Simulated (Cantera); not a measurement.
Source: NASA polynomial tables (part measured, part estimated), evaluated in Cantera. Values are per mole of reaction as written; species without (g) are pure solids or liquids, kept so even where they would boil at 1 bar.

Question: Between 698 and 1398 K, where is each reaction favourable under standard conditions?
- 8 Br2(g) + 2 Si2N2O ⇌ 2 NO(g) + N2(g) + 4 SiBr4(g)

Answer: 
- 8 Br2(g) + 2 Si2N2O ⇌ 2 NO(g) + N2(g) + 4 SiBr4(g): ΔG° is 111 kJ at 698 K and 51 kJ at 1398 K; it stays positive (K < 1). ΔH° is 165 kJ and ΔS° 81 J/K at 1398 K.
